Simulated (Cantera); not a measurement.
A perfectly stirred reactor is fed with 6.18 % C₂H₆, 19.7 % O₂, 74.2 % N₂, at 580000 Pa; it is adiabatic with a 650 K inlet, and is followed from long to short residence time, starting on the burning branch (τ in s: 0.092, 0.043, 0.02, 0.0093, 0.0043, 0.002, 0.00093, 0.00043, 0.0002, 9.4e-05, 4.4e-05, 2e-05, 9.5e-06).

Model: GRI-Mech 3.0 (53 species, 325 reactions), integrated in Cantera.

Problem. Predict: blow-out, bracketed by the residence times tried; x(C₂H₆) at τ = 92.0 ms; x(O₂) at τ = 92.0 ms; x(H₂) at τ = 92.0 ms; x(HCN) at τ = 92.0 ms; x(H₂O) at τ = 92.0 ms; x(C₂H₆) at τ = 0.930 ms; x(O₂) at τ = 0.930 ms; x(H₂) at τ = 0.930 ms; x(HCN) at τ = 0.930 ms; x(H₂O) at τ = 0.930 ms.

Solution. 
```json
{
  "blow_out_bracketed_by_the_residence_times_tried": "burning at 20.0 µs, out at 9.50 µs",
  "x(C₂H₆) at τ = 92.0 ms": "3.14e-8",
  "x(O₂) at τ = 92.0 ms": "0.00139",
  "x(H₂) at τ = 92.0 ms": "0.0103",
  "x(HCN) at τ = 92.0 ms": "2.49e-7",
  "x(H₂O) at τ = 92.0 ms": "0.163",
  "x(C₂H₆) at τ = 0.930 ms": "2.78e-6",
  "x(O₂) at τ = 0.930 ms": "0.00439",
  "x(H₂) at τ = 0.930 ms": "0.0121",
  "x(HCN) at τ = 0.930 ms": "4.24e-6",
  "x(H₂O) at τ = 0.930 ms": "0.159"
}
```
